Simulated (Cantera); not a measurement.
# Dilute partial oxidation

A perfectly stirred reactor is fed with 2.04 % C₂H₆, 5.46 % O₂, 92.5 % N₂, equivalence ratio 1.3, at 4.05 atm; it is held at 1575 K, and followed from long to short residence time.

Cantera simulation using GRI-Mech 3.0 (53 species, 325 reactions); the numbers are that mechanism's predictions, not measurements. The temperature is held fixed by assumption; the heat of reaction is taken as removed at once.

```json
[
 {"τ (s)": "15", "x C₂H₆": "7.63e-7", "x O₂": "4.09e-5", "x NO": "2.20e-7", "x HCN": "7.65e-7", "x CH₂O": "3.46e-7"},
 {"τ (s)": "4.8", "x C₂H₆": "2.11e-6", "x O₂": "0.000103", "x NO": "2.09e-7", "x HCN": "9.27e-7", "x CH₂O": "7.53e-7"},
 {"τ (s)": "1.6", "x C₂H₆": "4.81e-6", "x O₂": "0.000213", "x NO": "2.34e-7", "x HCN": "1.15e-6", "x CH₂O": "1.41e-6"},
 {"τ (s)": "0.52", "x C₂H₆": "9.52e-6", "x O₂": "0.000380", "x NO": "3.26e-7", "x HCN": "1.59e-6", "x CH₂O": "2.34e-6"},
 {"τ (s)": "0.17", "x C₂H₆": "1.68e-5", "x O₂": "0.000614", "x NO": "5.55e-7", "x HCN": "2.43e-6", "x CH₂O": "3.64e-6"},
 {"τ (s)": "0.056", "x C₂H₆": "2.78e-5", "x O₂": "0.000961", "x NO": "1.07e-6", "x HCN": "3.93e-6", "x CH₂O": "5.69e-6"},
 {"τ (s)": "0.018", "x C₂H₆": "4.64e-5", "x O₂": "0.00155", "x NO": "2.05e-6", "x HCN": "6.12e-6", "x CH₂O": "9.52e-6"},
 {"τ (s)": "0.0060", "x C₂H₆": "7.90e-5", "x O₂": "0.00256", "x NO": "3.16e-6", "x HCN": "7.79e-6", "x CH₂O": "1.68e-5"},
 {"τ (s)": "0.0020", "x C₂H₆": "0.000144", "x O₂": "0.00449", "x NO": "3.50e-6", "x HCN": "7.35e-6", "x CH₂O": "3.20e-5"},
 {"τ (s)": "0.00064", "x C₂H₆": "0.000306", "x O₂": "0.00864", "x NO": "2.21e-6", "x HCN": "4.50e-6", "x CH₂O": "6.89e-5"}
]
```
x: mole fraction; the columns are a selection and need not sum to one.
